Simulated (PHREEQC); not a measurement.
Part of a PHREEQC output (ion-association model, wateq4f.dat) (species under 1e-09 mol/kgw left out):

```
Initial solution 1.

-----------------------------Solution composition------------------------------

	Elements           Molality       Moles

	C(4)              2.300e-01   2.300e-01
	Cl                8.800e-03   8.800e-03
	K                 8.800e-03   8.800e-03
	Na                2.330e-01   2.330e-01
	P                 1.500e-03   1.500e-03

----------------------------Description of solution----------------------------

                                       pH  =   7.900      Charge balance
                                       pe  =   4.000
                        Activity of water  =   0.992
                 Ionic strength (mol/kgw)  =   2.294e-01
                       Mass of water (kg)  =   1.000e+00
                 Total alkalinity (eq/kg)  =   2.315e-01
                       Total CO2 (mol/kg)  =   2.300e-01
                       Temperature (°C)  =  25.00
                  Electrical balance (eq)  =   7.732e-16
 Percent error, 100*(Cat-|An|)/(Cat+|An|)  =   0.00
                               Iterations  =   8
                                  Total H  = 1.112356e+02
                                  Total O  = 5.619806e+01

----------------------------Distribution of species----------------------------

                                               Log       Log       Log    mole V
   Species          Molality    Activity  Molality  Activity     Gamma  cm³/mol

   OH-             1.135e-06   7.897e-07    -5.945    -6.103    -0.158     (0)
   H+              1.587e-08   1.258e-08    -7.799    -7.900    -0.101      0.00
   H2O             5.551e+01   9.921e-01     1.744    -0.003     0.000     18.07
C(4)          2.300e-01
   HCO3-           2.085e-01   1.538e-01    -0.681    -0.813    -0.132     (0)
   NaHCO3          1.314e-02   1.385e-02    -1.881    -1.859     0.023     (0)
   CO2             4.158e-03   4.383e-03    -2.381    -2.358     0.023     (0)
   NaCO3-          2.318e-03   1.710e-03    -2.635    -2.767    -0.132     (0)
   CO3-2           1.936e-03   5.735e-04    -2.713    -3.241    -0.528     (0)
Cl            8.800e-03
   Cl-             8.800e-03   6.172e-03    -2.056    -2.210    -0.154     (0)
K             8.800e-03
   K+              8.794e-03   6.168e-03    -2.056    -2.210    -0.154     (0)
   KHPO4-          5.770e-06   4.257e-06    -5.239    -5.371    -0.132     (0)
Na            2.330e-01
   Na+             2.174e-01   1.602e-01    -0.663    -0.795    -0.133     (0)
   NaHCO3          1.314e-02   1.385e-02    -1.881    -1.859     0.023     (0)
   NaCO3-          2.318e-03   1.710e-03    -2.635    -2.767    -0.132     (0)
   NaHPO4-         1.498e-04   1.105e-04    -3.824    -3.956    -0.132     (0)
P             1.500e-03
   HPO4-2          1.247e-03   3.540e-04    -2.904    -3.451    -0.547     (0)
   NaHPO4-         1.498e-04   1.105e-04    -3.824    -3.956    -0.132     (0)
   H2PO4-          9.719e-05   7.170e-05    -4.012    -4.144    -0.132     (0)
   KHPO4-          5.770e-06   4.257e-06    -5.239    -5.371    -0.132     (0)
   PO4-3           2.157e-07   1.269e-08    -6.666    -7.897    -1.230     (0)

------------------------------Saturation indices-------------------------------

  Phase               SI** log IAP   log K(298 K,   1 atm)

  CO2(g)           -0.89     -2.36   -1.47  CO2
  H2(g)           -23.80    -26.95   -3.15  H2
  H2O(g)           -1.51     -0.00    1.51  H2O
  Halite           -4.59     -3.01    1.58  NaCl
  Nahcolite        -1.06     -1.61   -0.55  NaHCO3
  Natron           -3.56     -4.87   -1.31  Na2CO3:10H2O
  O2(g)           -35.59    -38.49   -2.89  O2
  Thermonatrite    -4.96     -4.84    0.12  Na2CO3:H2O
  Trona            -5.65     -6.45   -0.80  NaHCO3:Na2CO3:2H2O

**For a gas, SI = log10(fugacity). Fugacity = pressure * phi / 1 atm.
  For ideal gases, phi = 1.
```

Question: What share of the Na does its main species hold, and what mean charge does dissolved Na carry?

Answer: Na+ holds 93 % of the Na; over all its species the charge per Na is 0.92.

This is a speciation only: nothing precipitates in the calculation. H3PO4, which wateq4f.dat lacks, is added to it with the constant of phreeqc.dat. Rows of some solids may be left out of the saturation table. The pe isn't typed and stays at its default of 4, so the indices of metals, sulfur and redox gases mean little.
